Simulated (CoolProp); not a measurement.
A single-stage vapour-compression cycle with R1234ze(Z): evaporating at 328.15 K (dew point), condensing at 352.15 K (bubble point), superheat 5 K, subcooling 0 K, compressor efficiency 0.9, no pressure losses. Each further row changes one setting.

Model: reference Helmholtz-energy equation of state, Akasaka 2019, in CoolProp.

| case | cooling COP | pressure ratio | discharge temperature (K) | refrigerating effect (kJ/kg) | volumetric capacity (kJ/m³) |
|---|---|---|---|---|---|
| as stated | 10.8 | 1.86 | 356.9 | 157 | 3330 |
| evaporating temperature 333.15 K | 14.1 | 1.62 | 356.9 | 160 | 3900 |
| condensing temperature 347.15 K | 14.0 | 1.65 | 352.0 | 164 | 3490 |
| subcooling 5 K | 11.3 | 1.86 | 356.9 | 164 | 3490 |
| superheat 15 K | 10.9 | 1.86 | 366.6 | 167 | 3390 |
| compressor efficiency 0.8 | 9.58 | 1.86 | 358.6 | 157 | 3330 |
